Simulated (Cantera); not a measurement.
# Fe + NH3 + CO (metals in furnace atmospheres)

Input: 1 mol Fe, 1.5 mol NH3, 16 mol CO, at 0.800 bar.

Method: chemical equilibrium by Gibbs-energy minimisation in Cantera with the NASA 1993 tables (ideal gas, pure condensed phases). Candidate condensed phases: C, C6H6, C7H8, C8H18, Fe, Fe(CO)5, FeO, Fe(OH)2, Fe(OH)3, Fe2O3, Fe3O4, H2O; 140 gas species. Iron dissolves carbon and melts from about 1420 K in contact with it, which pure phases cannot show. Condensed phases not in the tables: cementite and carbon dissolved in iron. The numbers say what is thermodynamically allowed, not how fast it happens.

```tsv
T (K)	log p CO	log p H2	log p N2	log p CO2	log p H2O	log p HCN	n C(graphite)	n Fe(γ)	n Fe(δ)
1225	-0.18	-1.03	-1.50	-2.23	-2.91	-5.27	0.166	1.00	0
1275	-0.17	-1.03	-1.50	-2.50	-3.13	-5.05	0.0896	1.00	0
1325	-0.17	-1.02	-1.50	-2.76	-3.34	-4.85	0.0503	1.00	0
1375	-0.17	-1.02	-1.50	-3.00	-3.53	-4.66	0.0292	1.00	0
1425	-0.17	-1.02	-1.50	-3.22	-3.71	-4.48	0.0173	1.000	0
1475	-0.17	-1.02	-1.50	-3.42	-3.88	-4.32	0.0102	1.000	0
1525	-0.17	-1.02	-1.50	-3.62	-4.04	-4.16	0.00572	1.000	0
1575	-0.17	-1.02	-1.50	-3.79	-4.18	-4.02	0.00256	1.000	0
1625	-0.17	-1.02	-1.50	-3.96	-4.32	-3.89	0	1.000	0
1675	-0.17	-1.02	-1.50	-3.99	-4.33	-3.88	0	0	1.000
```
log p: log10 of the partial pressure in bar; n: condensed amount in mol.

From 1225 K to 1575 K the condensed part is C(graphite) + Fe(γ). At 1625 K the condensed part is Fe(γ). At 1675 K the condensed part is Fe(δ).
